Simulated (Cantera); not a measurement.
What does this Cantera script print?

```python
import numpy as np
import cantera as ct

gas_names = """
    C CN CO CO2 C2 CCN CNC C2N2 C2O C3 C3O2 C4 C4N2 C5 N NCO NO NO2 NO3 N2 N2O O O2 O3 Si SiC SiC2 SiN
    SiO SiO2 Si2 Si2C Si2N Si3
""".split()
cond_names = """
    C(gr) Si(cr) Si(L) SiC(b) SiO2(Lqz) SiO2(hqz) SiO2(L) Si2N2O(s) Si3N4(a)
""".split()


# ... load() reads the species with a 1 bar reference pressure and builds the phases ...
atoms = {
    'SiO2': {'Si': 1, 'O': 2},
    'C': {'C': 1},
    'N2': {'N': 2},
}
top_T = {'C(gr)': 4500, 'SiC(b)': 3050, 'Si2N2O(s)': 2100, 'Si3N4(a)': 2400}  # K; cautious upper limits of use, not melting points


# ... equilibrate(T, P, feed) seeds the gas with the atoms and calls Mixture.equilibrate('TP', solver="vcs", rtol=1e-11, max_steps=5000) ...
results = []
P = 101325  # Pa
for T in [1650, 1675, 1700, 1725, 1750, 1775, 1800, 1825, 1850, 1875, 1900, 1925, 1950, 1975]:
    for m in [2.3, 2.7, 3.2, 3.8, 4.4, 5.2, 6.2, 7.2, 8.5, 10]:
        feed = {'SiO2': 1, 'C': 3.9, 'N2': m}  # mol
        mix = equilibrate(T, P, feed)
        results.append((T, P, feed, dict(zip(mix.species_names, mix.species_moles))))

for T, P, feed, n in results:
    print(f"{T:7g} {feed['N2']:10.4g}  " + (" + ".join(c for c in cond_names if n.get(c, 0) > 1e-12) or "gas only"))
```

It prints:

```
   1650        2.3  C(gr) + Si2N2O(s)
   1650        2.7  C(gr) + Si2N2O(s)
   1650        3.2  C(gr) + Si2N2O(s)
   1650        3.8  C(gr) + Si2N2O(s)
   1650        4.4  C(gr) + Si2N2O(s)
   1650        5.2  C(gr) + Si2N2O(s)
   1650        6.2  C(gr) + Si2N2O(s)
   1650        7.2  C(gr) + Si2N2O(s)
   1650        8.5  C(gr) + Si2N2O(s)
   1650         10  C(gr) + Si2N2O(s)
   1675        2.3  C(gr) + Si2N2O(s)
   1675        2.7  C(gr) + Si2N2O(s)
   1675        3.2  C(gr) + Si2N2O(s)
   1675        3.8  C(gr) + Si2N2O(s)
   1675        4.4  C(gr) + Si2N2O(s)
   1675        5.2  C(gr) + Si2N2O(s)
   1675        6.2  C(gr) + Si2N2O(s)
   1675        7.2  C(gr) + Si2N2O(s)
   1675        8.5  C(gr) + Si2N2O(s)
   1675         10  C(gr) + Si2N2O(s)
   1700        2.3  C(gr) + Si2N2O(s)
   1700        2.7  C(gr) + Si2N2O(s)
   1700        3.2  C(gr) + Si2N2O(s)
   1700        3.8  C(gr) + Si2N2O(s)
   1700        4.4  C(gr) + Si2N2O(s)
   1700        5.2  C(gr) + Si2N2O(s)
   1700        6.2  C(gr) + Si2N2O(s)
   1700        7.2  C(gr) + Si2N2O(s)
   1700        8.5  C(gr) + Si2N2O(s)
   1700         10  C(gr) + Si2N2O(s)
   1725        2.3  C(gr) + Si2N2O(s)
   1725        2.7  C(gr) + Si2N2O(s)
   1725        3.2  C(gr) + Si2N2O(s)
   1725        3.8  C(gr) + Si2N2O(s)
   1725        4.4  C(gr) + Si2N2O(s)
   1725        5.2  C(gr) + Si2N2O(s)
   1725        6.2  C(gr) + Si2N2O(s)
   1725        7.2  C(gr) + Si2N2O(s)
   1725        8.5  C(gr) + Si2N2O(s)
   1725         10  C(gr) + Si2N2O(s)
   1750        2.3  C(gr) + Si2N2O(s)
   1750        2.7  C(gr) + Si2N2O(s)
   1750        3.2  C(gr) + Si2N2O(s)
   1750        3.8  C(gr) + Si2N2O(s)
   1750        4.4  C(gr) + Si2N2O(s)
   1750        5.2  C(gr) + Si2N2O(s)
   1750        6.2  C(gr) + Si2N2O(s)
   1750        7.2  C(gr) + Si2N2O(s)
   1750        8.5  C(gr) + Si2N2O(s)
   1750         10  C(gr) + Si2N2O(s)
   1775        2.3  C(gr) + Si2N2O(s)
   1775        2.7  C(gr) + Si2N2O(s)
   1775        3.2  C(gr) + Si2N2O(s)
   1775        3.8  C(gr) + Si2N2O(s)
   1775        4.4  C(gr) + Si2N2O(s)
   1775        5.2  C(gr) + Si2N2O(s)
   1775        6.2  C(gr) + Si2N2O(s)
   1775        7.2  C(gr) + Si2N2O(s)
   1775        8.5  C(gr) + Si2N2O(s)
   1775         10  C(gr) + Si2N2O(s)
   1800        2.3  C(gr) + Si2N2O(s)
   1800        2.7  C(gr) + Si2N2O(s)
   1800        3.2  C(gr) + Si2N2O(s)
   1800        3.8  C(gr) + Si2N2O(s)
   1800        4.4  C(gr) + Si2N2O(s)
   1800        5.2  C(gr) + Si2N2O(s)
   1800        6.2  C(gr) + Si2N2O(s)
   1800        7.2  C(gr) + Si2N2O(s)
   1800        8.5  C(gr) + Si2N2O(s)
   1800         10  C(gr) + Si2N2O(s)
   1825        2.3  C(gr) + Si2N2O(s)
   1825        2.7  C(gr) + Si2N2O(s)
   1825        3.2  C(gr) + Si2N2O(s)
   1825        3.8  C(gr) + Si2N2O(s)
   1825        4.4  C(gr) + Si2N2O(s)
   1825        5.2  C(gr) + Si2N2O(s)
   1825        6.2  C(gr) + Si2N2O(s)
   1825        7.2  C(gr) + Si2N2O(s)
   1825        8.5  C(gr) + Si2N2O(s)
   1825         10  C(gr) + Si2N2O(s)
   1850        2.3  C(gr) + Si2N2O(s)
   1850        2.7  C(gr) + Si2N2O(s)
   1850        3.2  C(gr) + Si2N2O(s)
   1850        3.8  C(gr) + Si2N2O(s)
   1850        4.4  C(gr) + Si2N2O(s)
   1850        5.2  C(gr) + Si2N2O(s)
   1850        6.2  C(gr) + Si2N2O(s)
   1850        7.2  C(gr) + Si2N2O(s)
   1850        8.5  C(gr) + Si2N2O(s)
   1850         10  C(gr) + Si2N2O(s)
   1875        2.3  C(gr) + Si2N2O(s)
   1875        2.7  C(gr) + Si2N2O(s)
   1875        3.2  C(gr) + Si2N2O(s)
   1875        3.8  C(gr) + Si2N2O(s)
   1875        4.4  C(gr) + Si2N2O(s)
   1875        5.2  C(gr) + Si2N2O(s)
   1875        6.2  C(gr) + Si2N2O(s)
   1875        7.2  C(gr) + Si2N2O(s)
   1875        8.5  C(gr) + Si2N2O(s)
   1875         10  C(gr) + SiC(b) + Si2N2O(s)
   1900        2.3  C(gr) + Si2N2O(s)
   1900        2.7  C(gr) + Si2N2O(s)
   1900        3.2  C(gr) + Si2N2O(s)
   1900        3.8  C(gr) + SiC(b) + Si2N2O(s)
   1900        4.4  C(gr) + SiC(b)
   1900        5.2  C(gr) + SiC(b)
   1900        6.2  C(gr) + SiC(b)
   1900        7.2  C(gr) + SiC(b)
   1900        8.5  C(gr) + SiC(b)
   1900         10  C(gr) + SiC(b)
   1925        2.3  C(gr) + SiC(b)
   1925        2.7  C(gr) + SiC(b)
   1925        3.2  C(gr) + SiC(b)
   1925        3.8  C(gr) + SiC(b)
   1925        4.4  C(gr) + SiC(b)
   1925        5.2  C(gr) + SiC(b)
   1925        6.2  C(gr) + SiC(b)
   1925        7.2  C(gr) + SiC(b)
   1925        8.5  C(gr) + SiC(b)
   1925         10  C(gr) + SiC(b)
   1950        2.3  C(gr) + SiC(b)
   1950        2.7  C(gr) + SiC(b)
   1950        3.2  C(gr) + SiC(b)
   1950        3.8  C(gr) + SiC(b)
   1950        4.4  C(gr) + SiC(b)
   1950        5.2  C(gr) + SiC(b)
   1950        6.2  C(gr) + SiC(b)
   1950        7.2  C(gr) + SiC(b)
   1950        8.5  C(gr) + SiC(b)
   1950         10  C(gr) + SiC(b)
   1975        2.3  C(gr) + SiC(b)
   1975        2.7  C(gr) + SiC(b)
   1975        3.2  C(gr) + SiC(b)
   1975        3.8  C(gr) + SiC(b)
   1975        4.4  C(gr) + SiC(b)
   1975        5.2  C(gr) + SiC(b)
   1975        6.2  C(gr) + SiC(b)
   1975        7.2  C(gr) + SiC(b)
   1975        8.5  C(gr) + SiC(b)
   1975         10  C(gr) + SiC(b)
```

Equilibrium computed with Cantera from the NASA thermochemical tables; the gas is ideal and each condensed phase is pure. Mutual solubility and eutectic melting of coexisting phases are not modelled.
